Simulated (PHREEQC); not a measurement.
PHREEQC input (ion-association model, phreeqc.dat):

```
SOLUTION 1
  temp 25
  units mol/kgw
  pH 7 charge
  C(4) 0.0081
  Na 0.008258
  S(6) 7.9e-05
  Cl 0.26
  Li 0.26
END
```

Output:

```
Initial solution 1.

-----------------------------Solution composition------------------------------

	Elements           Molality       Moles

	C(4)              8.100e-03   8.100e-03
	Cl                2.600e-01   2.600e-01
	Li                2.600e-01   2.600e-01
	Na                8.258e-03   8.258e-03
	S(6)              7.900e-05   7.900e-05

----------------------------Description of solution----------------------------

                                       pH  =   8.041      Charge balance
                                       pe  =   4.000
    Specific Conductance (µS/cm,  25°C)  = 23487
                        Density (g/cm³)  =   1.00395
                               Volume (L)  =   1.00773
                        Activity of water  =   0.991
                 Ionic strength (mol/kgw)  =   2.684e-01
                       Mass of water (kg)  =   1.000e+00
                 Total alkalinity (eq/kg)  =   8.100e-03
                       Total CO2 (mol/kg)  =   8.100e-03
                       Temperature (°C)  =  25.00
                  Electrical balance (eq)  =   7.194e-17
 Percent error, 100*(Cat-|An|)/(Cat+|An|)  =   0.00
                               Iterations  =   8
                                  Total H  = 1.110203e+02
                                  Total O  = 5.553072e+01

----------------------------Distribution of species----------------------------

                                               Log       Log       Log    mole V
   Species          Molality    Activity  Molality  Activity     Gamma  cm³/mol

   OH-             1.615e-06   1.103e-06    -5.792    -5.957    -0.166     -3.36
   H+              1.156e-08   9.094e-09    -7.937    -8.041    -0.104      0.00
   H2O             5.551e+01   9.909e-01     1.744    -0.004     0.000     18.07
C(4)          8.100e-03
   HCO3-           7.861e-03   5.725e-03    -2.105    -2.242    -0.138     25.76
   CO2             1.111e-04   1.181e-04    -3.954    -3.928     0.027     34.43
   CO3-2           1.049e-04   2.952e-05    -3.979    -4.530    -0.551     -3.31
   NaHCO3          1.831e-05   1.948e-05    -4.737    -4.711     0.027      1.80
   NaCO3-          4.517e-06   3.326e-06    -5.345    -5.478    -0.133      0.69
   (CO2)2          2.408e-10   2.562e-10    -9.618    -9.591     0.027     68.87
Cl            2.600e-01
   Cl-             2.600e-01   1.804e-01    -0.585    -0.744    -0.159     18.52
H(0)          1.101e-27
   H2              5.504e-28   5.855e-28   -27.259   -27.232     0.027     28.61
Li            2.600e-01
   Li+             2.600e-01   1.924e-01    -0.585    -0.716    -0.131     -0.96
   LiSO4-          1.834e-05   1.320e-05    -4.737    -4.879    -0.143     (0)
Na            8.258e-03
   Na+             8.235e-03   6.049e-03    -2.084    -2.218    -0.134     -0.85
   NaHCO3          1.831e-05   1.948e-05    -4.737    -4.711     0.027      1.80
   NaCO3-          4.517e-06   3.326e-06    -5.345    -5.478    -0.133      0.69
   NaSO4-          6.544e-07   4.766e-07    -6.184    -6.322    -0.138     18.24
   NaOH            6.272e-19   6.671e-19   -18.203   -18.176     0.027     (0)
O(0)          2.245e-38
   O2              1.122e-38   1.194e-38   -37.950   -37.923     0.027     30.40
S(6)          7.900e-05
   SO4-2           6.001e-05   1.572e-05    -4.222    -4.804    -0.582     16.35
   LiSO4-          1.834e-05   1.320e-05    -4.737    -4.879    -0.143     (0)
   NaSO4-          6.544e-07   4.766e-07    -6.184    -6.322    -0.138     18.24
   HSO4-           1.888e-11   1.390e-11   -10.724   -10.857    -0.133     40.71

------------------------------Saturation indices-------------------------------

  Phase               SI** log IAP   log K(298 K,   1 atm)

  CO2(g)           -2.46     -3.93   -1.47  CO2
  H2(g)           -24.13    -27.23   -3.10  H2
  H2O(g)           -1.51     -0.00    1.50  H2O
  Halite           -4.53     -2.96    1.57  NaCl
  O2(g)           -35.03    -37.92   -2.89  O2

**For a gas, SI = log10(fugacity). Fugacity = pressure * phi / 1 atm.
  For ideal gases, phi = 1.
```

This is a speciation only: nothing precipitates in the calculation. Complexes and solids missing from the database can't appear. Rows of some solids may be left out of the saturation table. The pe isn't typed and stays at its default of 4, so the indices of metals, sulfur and redox gases mean little.
